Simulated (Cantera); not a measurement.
Mixture: C₂H₄ : O₂ : N₂ = 1 : 1.5 : 6 (molar parts), equivalence ratio 2.0, at 1.00 atm, adiabatic and at constant volume. Ignition delay is the time to a rise of 400 K.

Detailed kinetics in Cantera: GRI-Mech 3.0 (53 species, 325 reactions). GRI-Mech 3.0 was tuned for natural gas; its chemistry of ethylene as a main component is partial and can be far from experiment.

Question: What does this change do: pressure from 1.00 atm to 1.38 atm?

Answer: 
```csv
quantity,before,after
delay at 1000 K,0.293 s,0.261 s
delay at 1100 K,10.9 ms,12.3 ms
delay at 1200 K,0.584 ms,0.624 ms
delay at 1300 K,0.102 ms,87.8 µs
delay at 1400 K,44.3 µs,34.5 µs
delay at 1500 K,26.1 µs,19.6 µs
delay at 1600 K,17.5 µs,13.0 µs
apparent activation energy between 1400 and 1600 K,86 kJ/mol,91 kJ/mol
```

Question: What does this change do: constant pressure in place of constant volume?

Answer: 
```tsv
quantity	before	after
delay at 1000 K	0.293 s	0.293 s
delay at 1100 K	10.9 ms	10.9 ms
delay at 1200 K	0.584 ms	0.589 ms
delay at 1300 K	0.102 ms	0.105 ms
delay at 1400 K	44.3 µs	46.5 µs
delay at 1500 K	26.1 µs	27.8 µs
delay at 1600 K	17.5 µs	18.9 µs
apparent activation energy between 1400 and 1600 K	86 kJ/mol	84 kJ/mol
```
